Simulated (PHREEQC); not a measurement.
LiOH is added in steps, without added water, to 1 kg of water holding 0.015 mol/kgw NH3 and 0.00095 mol/kgw H4SiO4, at 25 °C. O2 is buffered at 0.21 atm. CO2 from the air is kept out. Only these solids could form: SiO2(a).

Base run: PHREEQC, ion-association model, wateq4f.dat. Each further column changes one thing. The table gives pH.

```csv
LiOH added (mol),base,H4SiO4 from 0.00095 to 0.00105 mol/kgw,NH3 from 0.015 to 0.15 mol/kgw,NH3 replaced by NH4HSO4 at the same molality,no solid may form
0,10.40,10.37,11.09,2.05,10.40
0.001083,10.79,10.76,___,2.09,10.79
0.002708,11.26,11.24,11.42,2.15,11.26
0.003792,11.44,11.42,11.53,___,11.44
0.005417,11.62,11.61,11.67,2.27,11.62
0.0065,11.71,11.70,11.74,2.32,11.71
0.007583,11.78,11.77,11.81,2.39,11.78
0.009208,11.87,11.87,___,___,11.87
0.01029,11.92,11.92,11.94,___,11.92
0.01192,11.99,11.98,12.00,___,11.99
0.013,12.03,12.02,12.04,2.98,12.03
```

### Question
What belongs in the gaps?

### Answer

- 0.001083, NH3 from 0.015 to 0.15 mol/kgw: 11.23
- 0.003792, NH3 replaced by NH4HSO4 at the same molality: 2.19
- 0.009208, NH3 from 0.015 to 0.15 mol/kgw: 11.89
- 0.009208, NH3 replaced by NH4HSO4 at the same molality: 2.50
- 0.01029, NH3 replaced by NH4HSO4 at the same molality: 2.59
- 0.01192, NH3 replaced by NH4HSO4 at the same molality: 2.78
